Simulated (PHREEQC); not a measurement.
Part of a PHREEQC output (ion-association model, phreeqc.dat) (species under 1e-09 mol/kgw left out):

```
Initial solution 1.

-----------------------------Solution composition------------------------------

	Elements           Molality       Moles

	Br                1.791e-04   1.791e-04
	Ca                1.426e-03   1.426e-03
	Cl                7.622e-04   7.622e-04
	Cu(2)             1.397e-05   1.397e-05
	K                 4.582e-07   4.582e-07
	Mg                3.112e-03   3.112e-03
	Na                2.782e-03   2.782e-03
	S(6)              6.720e-03   6.720e-03

----------------------------Description of solution----------------------------

                                       pH  =   2.880
                                       pe  =  10.400
    Specific Conductance (µS/cm,  51°C)  = 2564
                        Density (g/cm³)  =   0.98838
                               Volume (L)  =   1.01265
                        Activity of water  =   1.000
                 Ionic strength (mol/kgw)  =   1.766e-02
                       Mass of water (kg)  =   1.000e+00
                 Total alkalinity (eq/kg)  =  -2.189e-03
                       Temperature (°C)  =  51.00
                  Electrical balance (eq)  =  -3.063e-04
 Percent error, 100*(Cat-|An|)/(Cat+|An|)  =  -1.49
                               Iterations  =   4
                                  Total H  = 1.110146e+02
                                  Total O  = 5.553310e+01

----------------------------Distribution of species----------------------------

                                               Log       Log       Log    mole V
   Species          Molality    Activity  Molality  Activity     Gamma  cm³/mol

   H+              1.482e-03   1.318e-03    -2.829    -2.880    -0.051      0.00
   H2O             5.551e+01   9.997e-01     1.744    -0.000     0.000     18.24
Br            1.791e-04
   Br-             1.791e-04   1.550e-04    -3.747    -3.810    -0.063     25.22
Ca            1.426e-03
   Ca+2            1.077e-03   6.336e-04    -2.968    -3.198    -0.230    -17.84
   CaSO4           3.439e-04   3.453e-04    -3.464    -3.462     0.002      8.21
   CaHSO4+         5.341e-06   4.651e-06    -5.272    -5.332    -0.060     (0)
Cl            7.622e-04
   Cl-             7.622e-04   6.623e-04    -3.118    -3.179    -0.061     18.34
   CuCl+           4.014e-08   3.492e-08    -7.396    -7.457    -0.060     -4.13
Cu(2)         1.397e-05
   Cu+2            1.020e-05   6.074e-06    -4.991    -5.216    -0.225    -26.78
   CuSO4           3.732e-06   3.747e-06    -5.428    -5.426     0.002     15.45
   CuCl+           4.014e-08   3.492e-08    -7.396    -7.457    -0.060     -4.13
K             4.582e-07
   K+              4.461e-07   3.873e-07    -6.351    -6.412    -0.061      9.70
   KSO4-           1.208e-08   1.058e-08    -7.918    -7.975    -0.057     34.45
Mg            3.112e-03
   Mg+2            1.876e-03   1.116e-03    -2.727    -2.952    -0.225    -22.44
   MgSO4           1.236e-03   1.241e-03    -2.908    -2.906     0.002      6.55
Na            2.782e-03
   Na+             2.741e-03   2.394e-03    -2.562    -2.621    -0.059     -0.36
   NaSO4-          4.082e-05   3.576e-05    -4.389    -4.447    -0.057     13.19
S(6)          6.720e-03
   SO4-2           4.389e-03   2.562e-03    -2.358    -2.591    -0.234     16.56
   MgSO4           1.236e-03   1.241e-03    -2.908    -2.906     0.002      6.55
   HSO4-           7.011e-04   6.106e-04    -3.154    -3.214    -0.060     41.40
   CaSO4           3.439e-04   3.453e-04    -3.464    -3.462     0.002      8.21
   NaSO4-          4.082e-05   3.576e-05    -4.389    -4.447    -0.057     13.19
   CaHSO4+         5.341e-06   4.651e-06    -5.272    -5.332    -0.060     (0)
   CuSO4           3.732e-06   3.747e-06    -5.428    -5.426     0.002     15.45
   KSO4-           1.208e-08   1.058e-08    -7.918    -7.975    -0.057     34.45

------------------------------Saturation indices-------------------------------

  Phase               SI** log IAP   log K(324 K,   1 atm)

  Gypsum           -1.17     -5.79   -4.62  CaSO4:2H2O
  H2(g)           -26.68    -29.81   -3.14  H2
  H2O(g)           -0.89     -0.00    0.89  H2O
  Halite           -7.39     -5.80    1.59  NaCl
  O2(g)           -22.00    -25.04   -3.03  O2
  Sylvite         -10.61     -9.59    1.02  KCl

**For a gas, SI = log10(fugacity). Fugacity = pressure * phi / 1 atm.
  For ideal gases, phi = 1.
```

Q: What share of the Mg does its main species hold, and what mean charge does dissolved Mg carry?

A: Mg+2 holds 60 % of the Mg; over all its species the charge per Mg is 1.21.

This is a speciation only: nothing precipitates in the calculation. Complexes and solids missing from the database can't appear. Constants without temperature data keep their 25 °C values here. Rows of some solids may be left out of the saturation table. Solids whose constants lack an enthalpy keep their 25 °C log K in the table.
